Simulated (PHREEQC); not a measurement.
PHREEQC input (ion-association model, phreeqc.dat):

```
SOLUTION 1
  temp 34
  units mol/kgw
  pH 7 charge
  Br 0.48
  C(4) 0.00142
  Li 0.00132
END
```

Output:

```
Initial solution 1.

-----------------------------Solution composition------------------------------

	Elements           Molality       Moles

	Br                4.800e-01   4.800e-01
	C(4)              1.420e-03   1.420e-03
	Li                1.320e-03   1.320e-03

----------------------------Description of solution----------------------------

                                       pH  =   0.437      Charge balance
                                       pe  =   4.000
    Specific Conductance (µS/cm,  34°C)  = 175710
                        Density (g/cm³)  =   1.02059
                               Volume (L)  =   1.01795
                        Activity of water  =   0.984
                 Ionic strength (mol/kgw)  =   4.800e-01
                       Mass of water (kg)  =   1.000e+00
                 Total alkalinity (eq/kg)  =  -4.787e-01
                       Total CO2 (mol/kg)  =   1.420e-03
                       Temperature (°C)  =  34.00
                  Electrical balance (eq)  =   7.555e-11
 Percent error, 100*(Cat-|An|)/(Cat+|An|)  =   0.00
                               Iterations  =  10
                                  Total H  = 1.114911e+02
                                  Total O  = 5.550906e+01

----------------------------Distribution of species----------------------------

                                               Log       Log       Log    mole V
   Species          Molality    Activity  Molality  Activity     Gamma  cm³/mol

   H+              4.787e-01   3.653e-01    -0.320    -0.437    -0.117      0.00
   OH-             8.317e-14   5.254e-14   -13.080   -13.280    -0.199     -2.66
   H2O             5.551e+01   9.837e-01     1.744    -0.007     0.000     18.12
Br            4.800e-01
   Br-             4.800e-01   2.939e-01    -0.319    -0.532    -0.213     25.49
C(4)          1.420e-03
   CO2             1.420e-03   1.586e-03    -2.848    -2.800     0.048     34.87
   (CO2)2          5.480e-08   6.121e-08    -7.261    -7.213     0.048     69.74
   HCO3-           3.005e-09   2.076e-09    -8.522    -8.683    -0.161     26.90
   CO3-2           1.375e-18   3.130e-19   -17.862   -18.504    -0.643     -2.17
H(0)          1.550e-12
   H2              7.752e-13   8.658e-13   -12.111   -12.063     0.048     28.60
Li            1.320e-03
   Li+             1.320e-03   9.315e-04    -2.879    -3.031    -0.151     -0.99
O(0)          0.000e+00
   O2              0.000e+00   0.000e+00   -65.498   -65.450     0.048     31.04

------------------------------Saturation indices-------------------------------

  Phase               SI** log IAP   log K(307 K,   1 atm)

  CO2(g)           -1.23     -2.80   -1.57  CO2
  H2(g)            -8.94    -12.06   -3.12  H2
  H2O(g)           -1.29     -0.01    1.28  H2O
  O2(g)           -62.50    -65.45   -2.95  O2

**For a gas, SI = log10(fugacity). Fugacity = pressure * phi / 1 atm.
  For ideal gases, phi = 1.
```

No solid was allowed to form. Rows of some solids may be left out of the saturation table. The pe isn't typed and stays at its default of 4, so the indices of metals, sulfur and redox gases mean little. Solids whose constants lack an enthalpy keep their 25 °C log K in the table.
